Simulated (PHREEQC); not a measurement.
Part of a PHREEQC output (ion-association model, phreeqc.dat) (species under 1e-09 mol/kgw left out):

```
Initial solution 1.

-----------------------------Solution composition------------------------------

	Elements           Molality       Moles

	F                 1.105e-01   1.105e-01
	N(-3)             1.220e-04   1.220e-04
	Na                9.900e-05   9.900e-05
	S(6)              5.500e-04   5.500e-04
	Si                6.100e-05   6.100e-05

----------------------------Description of solution----------------------------

                                       pH  =   2.048      Charge balance
                                       pe  =   4.000
    Specific Conductance (µS/cm,  38°C)  = 4710
                        Density (g/cm³)  =   0.99388
                               Volume (L)  =   1.00844
                        Activity of water  =   0.998
                 Ionic strength (mol/kgw)  =   1.041e-02
                       Mass of water (kg)  =   1.000e+00
                 Total alkalinity (eq/kg)  =  -1.113e-01
                       Temperature (°C)  =  38.00
                  Electrical balance (eq)  =   2.480e-18
 Percent error, 100*(Cat-|An|)/(Cat+|An|)  =   0.00
                               Iterations  =  16
                                  Total H  = 1.111240e+02
                                  Total O  = 5.550842e+01

----------------------------Distribution of species----------------------------

                                               Log       Log       Log    mole V
   Species          Molality    Activity  Molality  Activity     Gamma  cm³/mol

   H+              9.834e-03   8.951e-03    -2.007    -2.048    -0.041      0.00
   H2O             5.551e+01   9.980e-01     1.744    -0.001     0.000     18.14
F             1.105e-01
   HF              9.837e-02   9.861e-02    -1.007    -1.006     0.001     13.00
   F-              6.448e-03   5.778e-03    -2.191    -2.238    -0.048     -1.24
   HF2-            2.639e-03   2.370e-03    -2.579    -2.625    -0.047     22.55
   SiF6-2          6.100e-05   4.008e-05    -4.215    -4.397    -0.182     43.36
   NaF             2.942e-07   2.949e-07    -6.531    -6.530     0.001      7.67
N(-3)         1.220e-04
   NH4+            1.217e-04   1.087e-04    -3.915    -3.964    -0.049     18.29
   NH4SO4-         3.029e-07   2.720e-07    -6.519    -6.565    -0.047     40.98
Na            9.900e-05
   Na+             9.860e-05   8.870e-05    -4.006    -4.052    -0.046     -0.81
   NaF             2.942e-07   2.949e-07    -6.531    -6.530     0.001      7.67
   NaSO4-          1.037e-07   9.348e-08    -6.984    -7.029    -0.045     13.78
S(6)          5.500e-04
   SO4-2           2.960e-04   1.943e-04    -3.529    -3.712    -0.183     15.97
   HSO4-           2.536e-04   2.278e-04    -3.596    -3.643    -0.047     41.01
   NH4SO4-         3.029e-07   2.720e-07    -6.519    -6.565    -0.047     40.98
   NaSO4-          1.037e-07   9.348e-08    -6.984    -7.029    -0.045     13.78
Si            6.100e-05
   SiF6-2          6.100e-05   4.008e-05    -4.215    -4.397    -0.182     43.36

------------------------------Saturation indices-------------------------------

  Phase               SI** log IAP   log K(311 K,   1 atm)

  Chalcedony       -9.05    -12.46   -3.41  SiO2
  H2(g)           -12.17    -15.30   -3.13  H2
  H2O(g)           -1.19     -0.00    1.18  H2O
  NH3(g)          -12.32    -10.78    1.54  NH3
  O2(g)           -54.79    -57.76   -2.97  O2
  Quartz           -8.66    -12.46   -3.80  SiO2
  SiO2(a)          -9.85    -12.46   -2.61  SiO2

**For a gas, SI = log10(fugacity). Fugacity = pressure * phi / 1 atm.
  For ideal gases, phi = 1.
```

Question: What share of the F does its main species hold, and what mean charge does dissolved F carry?

Answer: HF holds 89 % of the F; over all its species the charge per F is -0.08.

Precipitation was switched off in this run. Away from 25 °C the constants follow the database's enthalpies or fits; those with neither stay at their 25 °C values. SiF6-2 is the database's only silicon fluoride. Rows of some solids may be left out of the saturation table. The pe isn't typed and stays at its default of 4, so the indices of metals, sulfur and redox gases mean little. The printed conductance leaves out ions that have no diffusion coefficient in the database. Solids whose constants lack an enthalpy keep their 25 °C log K in the table.
